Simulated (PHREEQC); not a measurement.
Predominance of As at 25 °C: total As 4e-06 mol/kgw, in an inert sodium salt; pH is set by adding NaOH or an inert acid, and the ionic strength runs from 0.010 to 0.15 mol/kgw over the map. No CO2 enters from the air. The second axis is pe, inside the stability field of water, with full redox equilibrium. Only these solids could form: Arsenolite, As_native.  Each point names the form that holds most of the As.

Computed with PHREEQC (ion-association model, wateq4f.dat).

Task: At pe = -1, how does the predominant form change with pH (grid from 2 to 13, step 1)?

Result: As_native (solid) at pH 2 to 3; H3AsO3 (aq) at pH 4 to 7; HAsO4-2 at pH 8 to 11; AsO4-3 at pH 12 to 13.

Task: At pe = 2, how does the predominant form change with pH (grid from 1 to 13, step 1)?

Result: H3AsO3 (aq) at pH 1 to 5; H2AsO4- at pH 6 to 7; HAsO4-2 at pH 8 to 11; AsO4-3 at pH 12 to 13.

Phases and species missing from the database can't appear, and slow reactions may keep a real system off this map.
